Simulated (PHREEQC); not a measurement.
Part of a PHREEQC output (ion-association model, wateq4f.dat) (species under 1e-09 mol/kgw left out):

```
Initial solution 1.

-----------------------------Solution composition------------------------------

	Elements           Molality       Moles

	Cl                5.600e-02   5.600e-02
	F                 3.416e-01   3.416e-01
	N(-3)             1.705e-01   1.705e-01
	Si                2.700e-04   2.700e-04

----------------------------Description of solution----------------------------

                                       pH  =   2.832      Charge balance
                                       pe  =   4.000
                        Activity of water  =   0.992
                 Ionic strength (mol/kgw)  =   1.726e-01
                       Mass of water (kg)  =   1.000e+00
                 Total alkalinity (eq/kg)  =  -2.271e-01
                       Temperature (°C)  =   5.00
                  Electrical balance (eq)  =   1.126e-11
 Percent error, 100*(Cat-|An|)/(Cat+|An|)  =   0.00
                               Iterations  =  10
                                  Total H  = 1.119206e+02
                                  Total O  = 5.550622e+01

----------------------------Distribution of species----------------------------

                                               Log       Log       Log    mole V
   Species          Molality    Activity  Molality  Activity     Gamma  cm³/mol

   H+              1.824e-03   1.473e-03    -2.739    -2.832    -0.093      0.00
   H2O             5.551e+01   9.917e-01     1.744    -0.004     0.000     18.02
Cl            5.600e-02
   Cl-             5.600e-02   4.087e-02    -1.252    -1.389    -0.137     (0)
F             3.416e-01
   HF              9.637e-02   1.003e-01    -1.016    -0.999     0.017     (0)
   F-              8.825e-02   6.402e-02    -1.054    -1.194    -0.139     (0)
   H2F2            5.012e-02   5.215e-02    -1.300    -1.283     0.017     (0)
   HF2-            2.758e-02   2.000e-02    -1.559    -1.699    -0.139     (0)
   SiF6-2          2.700e-04   8.735e-05    -3.569    -4.059    -0.490     (0)
N(-3)         1.705e-01
   NH4+            1.705e-01   1.295e-01    -0.768    -0.888    -0.119     (0)
   NH3             1.098e-08   1.098e-08    -7.960    -7.960     0.000     (0)
Si            2.700e-04
   SiF6-2          2.700e-04   8.735e-05    -3.569    -4.059    -0.490     (0)

------------------------------Saturation indices-------------------------------

  Phase               SI** log IAP   log K(278 K,   1 atm)

  Chalcedony      -12.81    -16.61   -3.80  SiO2
  Cristobalite    -12.74    -16.61   -3.88  SiO2
  H2(g)           -13.66    -16.72   -3.06  H2
  H2O(g)           -2.07     -0.00    2.06  H2O
  NH3(g)          -10.16     -7.96    2.20  NH3
  O2(g)           -63.15    -65.86   -2.71  O2
  Quartz          -12.32    -16.61   -4.30  SiO2
  Silicagel       -13.36    -16.61   -3.25  SiO2
  SiO2(a)         -13.73    -16.61   -2.89  SiO2

**For a gas, SI = log10(fugacity). Fugacity = pressure * phi / 1 atm.
  For ideal gases, phi = 1.
```

What share of the F does its main species hold, and what mean charge does dissolved F carry?

H2F2 holds 29 % of the F; over all its species the charge per F is -0.34.

This is a speciation only: nothing precipitates in the calculation. wateq4f.dat counts part of the HF as a dimer, H2F2, which phreeqc.dat doesn't know; its constant is uncertain. At this temperature some constants are extrapolated from 25 °C, and those without enthalpy data are left unchanged. SiF6-2 is the database's only silicon fluoride. Rows of some solids may be left out of the saturation table. The pe isn't typed and stays at its default of 4, so the indices of metals, sulfur and redox gases mean little. Solids whose constants lack an enthalpy keep their 25 °C log K in the table.
